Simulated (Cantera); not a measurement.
Cantera with NASA thermochemical tables; ideal gases at 1 bar, condensed phases pure. Values are per mole of reaction as written; species without (g) are pure solids or liquids, kept so even where they would boil at 1 bar.

Task: Between 825 and 1025 K, where is each reaction favourable under standard conditions?
- 2 CuO + N(g) = NO(g) + Cu2O

Result: 
- 2 CuO + N(g) = NO(g) + Cu2O: ΔG° is -288 kJ at 825 K and -297 kJ at 1025 K; it stays negative (K > 1). ΔH° is -252 kJ and ΔS° 44 J/K at 1025 K.
